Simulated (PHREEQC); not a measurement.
# Copper plating or etch bath

A solution holds 0.0076 mol CuSO4, 0.22 mol H2SO4 and 0.00024 mol KCl per kg of water, at 5 °C. Closed to the air; pH follows from the charge balance.

Equilibrium calculation in PHREEQC: ion-association model, wateq4f.dat.

Each row changes one thing in this solution. Precipitation was switched off in this run.

```json
[
 {"case": "as made", "pH": "0.70", "ionic strength (mol/kgw)": "0.309", "HSO4- (mol/kgw)": "0.186", "SO4-2 (mol/kgw)": "0.0391", "Cu+2 (mol/kgw)": "0.00510", "CuSO4 (mol/kgw)": "0.00250", "SI of Chalcanthite (CuSO4:5H2O)": "-2.12", "SI of Tenorite (CuO)": "-9.85"},
 {"case": "0.03 mol/kgw CO2 added", "pH": "0.70", "ionic strength (mol/kgw)": "0.309", "HSO4- (mol/kgw)": "0.186", "SO4-2 (mol/kgw)": "0.0391", "Cu+2 (mol/kgw)": "0.00510", "CuSO4 (mol/kgw)": "0.00250", "SI of Chalcanthite (CuSO4:5H2O)": "-2.12", "SI of Tenorite (CuO)": "-9.85"},
 {"case": "CuSO4 from 0.0076 to 0.00836 mol/kgw", "pH": "0.70", "ionic strength (mol/kgw)": "0.310", "HSO4- (mol/kgw)": "0.186", "SO4-2 (mol/kgw)": "0.0393", "Cu+2 (mol/kgw)": "0.00561", "CuSO4 (mol/kgw)": "0.00275", "SI of Chalcanthite (CuSO4:5H2O)": "-2.08", "SI of Tenorite (CuO)": "-9.80"},
 {"case": "KCl from 0.00024 to 0.000216 mol/kgw", "pH": "0.70", "ionic strength (mol/kgw)": "0.309", "HSO4- (mol/kgw)": "0.186", "SO4-2 (mol/kgw)": "0.0391", "Cu+2 (mol/kgw)": "0.00510", "CuSO4 (mol/kgw)": "0.00250", "SI of Chalcanthite (CuSO4:5H2O)": "-2.12", "SI of Tenorite (CuO)": "-9.85"},
 {"case": "H2SO4 left out", "pH": "5.11", "ionic strength (mol/kgw)": "0.0230", "HSO4- (mol/kgw)": "1.91e-6", "SO4-2 (mol/kgw)": "0.00569", "Cu+2 (mol/kgw)": "0.00568", "CuSO4 (mol/kgw)": "0.00191", "SI of Chalcanthite (CuSO4:5H2O)": "-2.25", "SI of Tenorite (CuO)": "-0.68"},
 {"case": "0.013 mol/kgw Sr(OH)2 added", "pH": "0.73", "ionic strength (mol/kgw)": "0.318", "HSO4- (mol/kgw)": "0.180", "SO4-2 (mol/kgw)": "0.0413", "Cu+2 (mol/kgw)": "0.00504", "CuSO4 (mol/kgw)": "0.00256", "SI of Chalcanthite (CuSO4:5H2O)": "-2.11", "SI of Tenorite (CuO)": "-9.78"},
 {"case": "H2SO4 replaced by MnSO4 at the same molality", "pH": "5.53", "ionic strength (mol/kgw)": "0.522", "HSO4- (mol/kgw)": "7.98e-6", "SO4-2 (mol/kgw)": "0.131", "Cu+2 (mol/kgw)": "0.00363", "CuSO4 (mol/kgw)": "0.00396", "SI of Chalcanthite (CuSO4:5H2O)": "-1.89", "SI of Tenorite (CuO)": "-0.41"},
 {"case": "temperature from 5 to 75 °C", "pH": "0.76", "ionic strength (mol/kgw)": "0.254", "HSO4- (mol/kgw)": "0.216", "SO4-2 (mol/kgw)": "0.0105", "Cu+2 (mol/kgw)": "0.00645", "CuSO4 (mol/kgw)": "0.00114", "SI of Chalcanthite (CuSO4:5H2O)": "-2.89", "SI of Tenorite (CuO)": "-7.25"}
]
```

Species that the database lacks are ignored. Some of these states are supersaturated (in Celestite, for instance). Away from 25 °C the constants follow the database's enthalpies or fits; those with neither stay at their 25 °C values.
